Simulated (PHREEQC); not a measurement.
PHREEQC input (ion-association model, phreeqc.dat):

```
SOLUTION 1
  temp 37
  units mol/kgw
  pH 7 charge
  Br 0.16
  K 0.16
END
```

Output (species under 1e-10 mol/kgw left out):

```
Initial solution 1.

-----------------------------Solution composition------------------------------

	Elements           Molality       Moles

	Br                1.600e-01   1.600e-01
	K                 1.600e-01   1.600e-01

----------------------------Description of solution----------------------------

                                       pH  =   6.788      Charge balance
                                       pe  =   4.000
    Specific Conductance (µS/cm,  37°C)  = 24588
                        Density (g/cm³)  =   1.00665
                               Volume (L)  =   1.01231
                        Activity of water  =   0.995
                 Ionic strength (mol/kgw)  =   1.600e-01
                       Mass of water (kg)  =   1.000e+00
                 Total alkalinity (eq/kg)  =   6.758e-18
                       Temperature (°C)  =  37.00
                  Electrical balance (eq)  =  -3.221e-12
 Percent error, 100*(Cat-|An|)/(Cat+|An|)  =  -0.00
                               Iterations  =   4
                                  Total H  = 1.110124e+02
                                  Total O  = 5.550622e+01

----------------------------Distribution of species----------------------------

                                               Log       Log       Log    mole V
   Species          Molality    Activity  Molality  Activity     Gamma  cm³/mol

   OH-             2.030e-07   1.462e-07    -6.692    -6.835    -0.143     -3.25
   H+              2.030e-07   1.631e-07    -6.692    -6.788    -0.095      0.00
   H2O             5.551e+01   9.946e-01     1.744    -0.002     0.000     18.14
Br            1.600e-01
   Br-             1.600e-01   1.135e-01    -0.796    -0.945    -0.149     25.31
K             1.600e-01
   K+              1.600e-01   1.159e-01    -0.796    -0.936    -0.140      9.65

------------------------------Saturation indices-------------------------------

  Phase               SI** log IAP   log K(310 K,   1 atm)

  H2(g)           -21.65    -24.78   -3.12  H2
  H2O(g)           -1.21     -0.00    1.21  H2O
  O2(g)           -36.14    -39.11   -2.97  O2

**For a gas, SI = log10(fugacity). Fugacity = pressure * phi / 1 atm.
  For ideal gases, phi = 1.
```

This is a speciation only: nothing precipitates in the calculation. Constants without temperature data keep their 25 °C values here. Rows of some solids may be left out of the saturation table. The pe isn't typed and stays at its default of 4, so the indices of metals, sulfur and redox gases mean little. Solids whose constants lack an enthalpy keep their 25 °C log K in the table.
